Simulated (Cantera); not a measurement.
# Thermodynamics of thermal oxidation and active oxidation of silicon, feed Si + H₂O + H₂ + O₂

Charge: 1 mol Si, 0.01 mol H₂O, a varied amount of H₂, 0.028 mol O₂, at 10000 Pa.

These are equilibrium values from Cantera (NASA tables, ideal gas, pure condensed phases), not measurements of a reactor. Candidate condensed phases: H₂O, Si, SiO₂; 18 gas species. Mutual solubility and eutectic melting of coexisting phases are not modelled. The tables hold silica as quartz up to 1696 K and as liquid above; real silica turns to tridymite and cristobalite and melts near 1996 K. Equilibrium is a limit: real reactors are often held back by kinetics, nucleation or transport.

Stable condensed phases:

```
T in K \ n(H₂) in mol
          27  53  79 100 130 160 180 210
   1725    A   A   A   A   A   A   A   A
   1675    A   A   A   A   A   A   A   A
   1625    A   A   A   A   A   A   A   A
   1575    A   A   A   A   A   A   A   A
   1525    A   A   A   A   A   A   A   A
   1475    A   A   A   A   A   A   A   A
   1425    B   B   A   A   A   A   A   A
   1375    B   B   B   B   B   A   A   A
   1325    B   B   B   B   B   B   B   B
   1275    B   B   B   B   B   B   B   B
   1225    B   B   B   B   B   B   B   B
```

A: Si; B: Si + SiO₂.
